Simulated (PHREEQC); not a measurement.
PHREEQC input (ion-association model, phreeqc.dat):

```
SOLUTION 1
  temp 25
  units mmol/kgw
  pH 7 charge
END
USE solution 1
INCREMENTAL_REACTIONS true
KINETICS 1
  Quartz
    -formula SiO2
    -m0 1.2
    -parms 12 1
  -steps 5e+07 5e+07 5e+07 5e+07 5e+07 5e+07 5e+07 5e+07 5e+07 5e+07 5e+07 5e+07 5e+07 5e+07 5e+07 5e+07
  -cvode true
EQUILIBRIUM_PHASES 1
  O2(g) -0.68 10
SELECTED_OUTPUT 1
  -reset false
  -pH true
  -pe true
  -ionic_strength true
  -water true
  -kinetic_reactants Quartz
  -totals Si
  -molalities H+ H4SiO4 OH- O2 H3SiO4- H2SiO4-2
  -saturation_indices Quartz SiO2(a)
PRINT
  -reset false
END
```

Selected output (columns that matter, 11 of 16 rows; time (s) added in front):

```
time (s)	pH	mu	Si	m_H+	m_H4SiO4	m_OH-	si_Quartz	si_SiO2(a)	k_Quartz	dk_Quartz
5e+07	6.958	1.1019e-07	1.3658e-05	1.1019e-07	1.3639e-05	9.1926e-08	-0.8848	-2.1534	1.2	-1.3658e-05
1.5e+08	6.9062	1.2416e-07	3.5861e-05	1.2416e-07	3.5819e-05	8.1587e-08	-0.4655	-1.7341	1.2	-1.0327e-05
2e+08	6.8883	1.2938e-07	4.4843e-05	1.2938e-07	4.4791e-05	7.8295e-08	-0.3684	-1.637	1.2	-8.9814e-06
2.5e+08	6.8739	1.3376e-07	5.2654e-05	1.3376e-07	5.2596e-05	7.5734e-08	-0.2986	-1.5673	1.1999	-7.811e-06
3.5e+08	6.8523	1.4058e-07	6.5344e-05	1.4058e-07	6.5276e-05	7.206e-08	-0.2048	-1.4735	1.1999	-5.9024e-06
4.5e+08	6.8372	1.4553e-07	7.4938e-05	1.4553e-07	7.4862e-05	6.9612e-08	-0.1453	-1.4139	1.1999	-4.4617e-06
5e+08	6.8315	1.4748e-07	7.8816e-05	1.4748e-07	7.8737e-05	6.8691e-08	-0.1234	-1.392	1.1999	-3.8785e-06
5.5e+08	6.8266	1.4916e-07	8.2188e-05	1.4916e-07	8.2107e-05	6.7919e-08	-0.1052	-1.3738	1.1999	-3.3724e-06
6.5e+08	6.8188	1.5184e-07	8.767e-05	1.5185e-07	8.7585e-05	6.6718e-08	-0.0772	-1.3458	1.1999	-2.5491e-06
7.5e+08	6.8131	1.5384e-07	9.1812e-05	1.5384e-07	9.1724e-05	6.5851e-08	-0.0571	-1.3257	1.1999	-1.9266e-06
8e+08	6.8109	1.5464e-07	9.3487e-05	1.5465e-07	9.3398e-05	6.551e-08	-0.0492	-1.3179	1.1999	-1.675e-06
```
